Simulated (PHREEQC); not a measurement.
PHREEQC input (Pitzer model, pitzer.dat):

```
SOLUTION 1
  temp 25
  pressure 100
  units mol/kgw
  pH 7 charge
  Cl 6.2
  Na 3
  Sr 1.6
END
```

Output (species under 1e-12 mol/kgw left out):

```
Initial solution 1.

-----------------------------Solution composition------------------------------

	Elements           Molality       Moles

	Cl                6.200e+00   6.200e+00
	Na                3.000e+00   3.000e+00
	Sr                1.600e+00   1.600e+00

----------------------------Description of solution----------------------------

                                       pH  =   6.130      Charge balance
                                       pe  =   4.000
    Specific Conductance (µS/cm,  25°C)  = 187177
                        Density (g/cm³)  =   1.27248
                               Volume (L)  =   1.12298
                        Activity of water  =   0.751
                 Ionic strength (mol/kgw)  =   7.800e+00
                       Mass of water (kg)  =   1.000e+00
                 Total alkalinity (eq/kg)  =   1.130e-16
                       Temperature (°C)  =  25.00
                           Pressure (atm)  = 100.00
                  Electrical balance (eq)  =   2.398e-14
 Percent error, 100*(Cat-|An|)/(Cat+|An|)  =   0.00
                               Iterations  =   8
                         Gamma iterations  =   5
                      Osmotic coefficient  =   1.46989
                         Density of water  =   1.00148
                                  Total H  = 1.110124e+02
                                  Total O  = 5.550622e+01

----------------------------Distribution of species----------------------------

                                                    MacInnes  MacInnes
                                MacInnes       Log       Log       Log    mole V
   Species          Molality    Activity  Molality  Activity     Gamma  cm³/mol

   OH-             1.033e-07   1.070e-08    -6.986    -7.970    -0.985      7.29
   H+              1.033e-07   7.418e-07    -6.986    -6.130     0.856      0.00
   H2O             5.551e+01   7.513e-01     1.744    -0.124     0.000     17.99
Cl            6.200e+00
   Cl-             6.200e+00   4.079e+00     0.792     0.611    -0.182     20.33
Na            3.000e+00
   Na+             3.000e+00   6.147e+00     0.477     0.789     0.312      1.93
Sr            1.600e+00
   Sr+2            1.600e+00   4.955e+00     0.204     0.695     0.491     -4.61

------------------------------Saturation indices-------------------------------

  Phase               SI** log IAP   log K(298 K, 100 atm)

  H2O(g)           -1.60     -0.12    1.47  H2O
  Halite           -0.19      1.40    1.59  NaCl

**For a gas, SI = log10(fugacity). Fugacity = pressure * phi / 1 atm.
  For ideal gases, phi = 1.
```

No solid was allowed to form. Under pressure, the constants of complexes without a molar volume in the database are unreliable. Rows of some solids may be left out of the saturation table. The pe isn't typed and stays at its default of 4, so the indices of metals, sulfur and redox gases mean little. Solids without a molar volume get a wrong pressure term in the table.
